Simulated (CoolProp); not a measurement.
A simple Rankine cycle with 1-butene: condensing at 308.15 K, boiler at 2.76 MPa, turbine inlet 399.1 K, turbine efficiency 0.65, pump efficiency 0.7, no recuperator. Each further row changes one setting.

The numbers come from the reference Helmholtz-energy equation of state, Lemmon 2005 in CoolProp. It is a short technical equation, of lower accuracy than the large ones.

| case | thermal efficiency (%) | net work (kJ/kg) | heat in (kJ/kg) | turbine exit temperature (K) | volume ratio over the turbine |
|---|---|---|---|---|---|
| as stated | … | 45.4 | 433 | … | … |
| turbine inlet 419.1 K | 10.8 | 52.9 | … | 358.6 | 8.02 |
| condensing temperature 300.15 K | 11.4 | 51.6 | … | 324.8 | 11.2 |
| boiler pressure 1.93 MPa | 9.3 | 44.1 | … | 352.8 | 5.27 |
| turbine efficiency 0.55 | 8.7 | 37.5 | 433 | 334.6 | … |

Problem. Complete the blanks.

Solution. 
- as stated, thermal efficiency (%): 10.5
- as stated, turbine exit temperature (K): 330.2
- as stated, volume ratio over the turbine: 8.92
- turbine inlet 419.1 K, heat in (kJ/kg): 492
- condensing temperature 300.15 K, heat in (kJ/kg): 452
- boiler pressure 1.93 MPa, heat in (kJ/kg): 472
- turbine efficiency 0.55, volume ratio over the turbine: 9.07
